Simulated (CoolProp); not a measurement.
A single-stage vapour-compression cycle with CHF3 (R23): evaporating at 249.15 K (dew point), condensing at 281.15 K (bubble point), superheat 0 K, subcooling 2 K, compressor efficiency 0.65, no pressure losses. Each further row changes one setting.

Computed with CoolProp (reference Helmholtz-energy equation of state, Penoncello 2003).

```json
[
 {"case": "as stated", "cooling COP": "[?]", "pressure ratio": "2.51", "discharge temperature (K)": "310.2", "refrigerating effect (kJ/kg)": "130", "volumetric capacity (kJ/m³)": "6860"},
 {"case": "evaporating temperature 254.15 K", "cooling COP": "[?]", "pressure ratio": "[?]", "discharge temperature (K)": "[?]", "refrigerating effect (kJ/kg)": "130", "volumetric capacity (kJ/m³)": "[?]"},
 {"case": "condensing temperature 276.15 K", "cooling COP": "4.71", "pressure ratio": "[?]", "discharge temperature (K)": "301.0", "refrigerating effect (kJ/kg)": "139", "volumetric capacity (kJ/m³)": "[?]"},
 {"case": "subcooling 7 K", "cooling COP": "4.02", "pressure ratio": "2.51", "discharge temperature (K)": "310.2", "refrigerating effect (kJ/kg)": "139", "volumetric capacity (kJ/m³)": "[?]"},
 {"case": "superheat 10 K", "cooling COP": "3.70", "pressure ratio": "2.51", "discharge temperature (K)": "322.9", "refrigerating effect (kJ/kg)": "140", "volumetric capacity (kJ/m³)": "6810"},
 {"case": "compressor efficiency 0.55", "cooling COP": "3.17", "pressure ratio": "2.51", "discharge temperature (K)": "315.9", "refrigerating effect (kJ/kg)": "130", "volumetric capacity (kJ/m³)": "6860"}
]
```

### Question
Complete the blanks.

### Answer

- as stated, cooling COP: 3.75
- evaporating temperature 254.15 K, cooling COP: 4.64
- evaporating temperature 254.15 K, pressure ratio: 2.14
- evaporating temperature 254.15 K, discharge temperature (K): 304.6
- evaporating temperature 254.15 K, volumetric capacity (kJ/m³): 8140
- condensing temperature 276.15 K, pressure ratio: 2.20
- condensing temperature 276.15 K, volumetric capacity (kJ/m³): 7340
- subcooling 7 K, volumetric capacity (kJ/m³): 7370
